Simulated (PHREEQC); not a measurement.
Predominance of Mn at 25 °C: total Mn 7e-08 mol/kgw, Cl 0.00011, in an inert sodium salt; pH is set by adding NaOH or an inert acid, and the ionic strength runs from 0.010 to 0.54 mol/kgw over the map. No CO2 enters from the air. The second axis is log10 of total C(4) in mol/kgw; Mn is present as Mn(2), closed to oxygen. Solids allowed: Rhodochrosite, Pyrochroite. Others were left out.  Each point names the form that holds most of the Mn.

All values are PHREEQC results (ion-association model, wateq4f.dat), not measurements.

```
log total C(4) | pH from 4 to 13 in steps of 0.56
    -1 | 1 1 1 1 5 5 5 2 2 2 2 2 2 2 2 2 3
 -1.42 | 1 1 1 1 1 1 5 2 2 2 2 2 2 2 2 3 3
 -1.83 | 1 1 1 1 1 1 1 2 2 2 2 2 2 2 2 3 3
 -2.25 | 1 1 1 1 1 1 1 1 2 2 2 2 2 2 2 3 3
 -2.67 | 1 1 1 1 1 1 1 1 2 2 2 2 2 2 2 3 3
 -3.08 | 1 1 1 1 1 1 1 1 1 2 2 2 2 2 2 3 3
  -3.5 | 1 1 1 1 1 1 1 1 1 1 2 2 2 2 4 3 3
 -3.92 | 1 1 1 1 1 1 1 1 1 1 1 2 2 4 4 3 3
 -4.33 | 1 1 1 1 1 1 1 1 1 1 1 1 2 4 4 3 3
 -4.75 | 1 1 1 1 1 1 1 1 1 1 1 1 4 4 4 3 3
 -5.17 | 1 1 1 1 1 1 1 1 1 1 1 1 4 4 4 3 3
 -5.58 | 1 1 1 1 1 1 1 1 1 1 1 1 4 4 4 3 3
    -6 | 1 1 1 1 1 1 1 1 1 1 1 1 4 4 4 3 3
```

Key: 1 = Mn+2, 2 = MnCO3 (aq), 3 = Mn(OH)3-, 4 = MnOH+, 5 = MnHCO3+.

Phases and species missing from the database can't appear, and slow reactions may keep a real system off this map.
